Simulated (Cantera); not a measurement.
Cantera with NASA thermochemical tables; ideal gases at 1 bar, condensed phases pure. Values are per mole of reaction as written; species without (g) are pure solids or liquids, kept so even where they would boil at 1 bar. ZrN: taken at fixed stoichiometry.

Problem. Between 1398 and 1898 K, where is each reaction favourable under standard conditions?
- 2 H(g) + ZrO2(g) + N(g) = H2O2(g) + ZrN

Solution. 
- 2 H(g) + ZrO2(g) + N(g) = H2O2(g) + ZrN: ΔG° is -572 kJ at 1398 K and -372 kJ at 1898 K; it stays negative (K > 1). ΔH° is -1128 kJ and ΔS° -399 J/K at 1898 K.
